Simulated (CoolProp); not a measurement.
A single-stage vapour-compression cycle with the fluid: evaporating at 248.15 K (dew point), condensing at 308.15 K (bubble point), superheat 0 K, subcooling 8 K, compressor efficiency 0.65, no pressure losses. The same conditions are run with several fluids, on thermodynamics alone (safety and materials aside).

Values from CoolProp's reference Helmholtz-energy equation of state of each fluid (c-C4F8 (RC318): Platzer 1990; CH2F2 (R32): Tillner-Roth 1997; chloromethane (R40): Thol 2014; sulfur hexafluoride: Guder 2009; CH3F (R41): Lemmon 2006; R1234ze(E): Thol 2016). The equations of Platzer and Polt are older, rougher fits.

**Question.** Rank c-C4F8 (RC318), CH2F2 (R32), chloromethane (R40), sulfur hexafluoride, CH3F (R41), R1234ze(E) by cooling COP, highest first.

**Answer.** chloromethane (R40) (2.23), R1234ze(E) (2.12), CH2F2 (R32) (2.09), c-C4F8 (RC318) (1.92), CH3F (R41) (1.80), sulfur hexafluoride (1.55)

```tsv
fluid	pressure ratio	discharge temperature (K)	refrigerating effect (kJ/kg)	volumetric capacity (kJ/m³)
c-C4F8 (RC318)	9.93	308.1	68.4	291
CH2F2 (R32)	6.55	400.4	259	2400
chloromethane (R40)	7.89	431.0	346	849
sulfur hexafluoride	5.08	319.8	45.1	2160
CH3F (R41)	4.96	390.4	261	5040
R1234ze(E)	8.63	328.9	130	576
```

The compression ends wet for: c-C4F8 (RC318).
